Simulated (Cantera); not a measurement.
Predominance diagram of Cu at 875 K against the partial pressures of O2 and H2O (log10, bar). Cantera with NASA thermochemical tables; ideal gases at 1 bar, condensed phases pure. Candidates: Cu(s), CuO(s), Cu(OH)2(s), Cu2O(s). Only these pure phases compete in this equilibrium. 

Q: Which phase is stable at these pairs, and which metal-bearing vapour leads over it? (-11.7, -5.7); (-7, -16.8); (-16.3, -10.1); (-4.7, -7.9); (-18.7, -3.4); (-21, -19); (-30.3, -12.3)

A: 
```json
[
 {"log p(O2)": "-11.7", "log p(H2O)": "-5.7", "phase": "Cu2O(s)", "chief vapour": "Cu", "log p (bar)": "-13.5"},
 {"log p(O2)": "-7", "log p(H2O)": "-16.8", "phase": "Cu2O(s)", "chief vapour": "Cu", "log p (bar)": "-14.7"},
 {"log p(O2)": "-16.3", "log p(H2O)": "-10.1", "phase": "Cu(s)", "chief vapour": "Cu", "log p (bar)": "-13.3"},
 {"log p(O2)": "-4.7", "log p(H2O)": "-7.9", "phase": "CuO(s)", "chief vapour": "Cu", "log p (bar)": "-15.5"},
 {"log p(O2)": "-18.7", "log p(H2O)": "-3.4", "phase": "Cu(s)", "chief vapour": "Cu", "log p (bar)": "-13.3"},
 {"log p(O2)": "-21", "log p(H2O)": "-19", "phase": "Cu(s)", "chief vapour": "Cu", "log p (bar)": "-13.3"},
 {"log p(O2)": "-30.3", "log p(H2O)": "-12.3", "phase": "Cu(s)", "chief vapour": "Cu", "log p (bar)": "-13.3"}
]
```
